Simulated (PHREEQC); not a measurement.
A solution holds 0.21 mol FeCl2, 0.00093 mol CdCl2 and 0.13 mol AlCl3 per kg of water, at 25 °C. Closed to the air; pH follows from the charge balance.

The numbers come from PHREEQC with the ion-association model, wateq4f.dat.

Q: Give the saturation index SI = log(IAP/K) of Boehmite (AlOOH), CdOHCl (CdOHCl), Gibbsite (Al(OH)3), before anything precipitates. Which could form?

A: Boehmite -1.00; CdOHCl -5.82; Gibbsite -0.54. All of them are undersaturated. (pH 3.23.)

The ionic strength is past about 0.7 mol/kgw, beyond the range of this activity model, so the values are rough.

A positive SI says that a solid can form, not how fast.
